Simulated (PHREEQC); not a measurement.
**Metal-bearing waste water: speciation**

Dissolve 0.0014 mol Al2(SO4)3, 0.0006 mol NaF and 0.0016 mol NaCl per kg of water at 60 °C. Closed to the air; pH follows from the charge balance.

Model: ion-association model, phreeqc.dat, run in PHREEQC.

Question: Give the saturation index SI = log(IAP/K) of Gibbsite (Al(OH)3), Al(OH)3(a) (Al(OH)3), before anything precipitates. Which could form?

Answer: Gibbsite +1.23; Al(OH)3(a) -1.18. Supersaturated: Gibbsite. (pH 3.77.)

At this temperature some constants are extrapolated from 25 °C, and those without enthalpy data are left unchanged. Fluoro complexes past AlF4- and FeF3 are missing from the database.
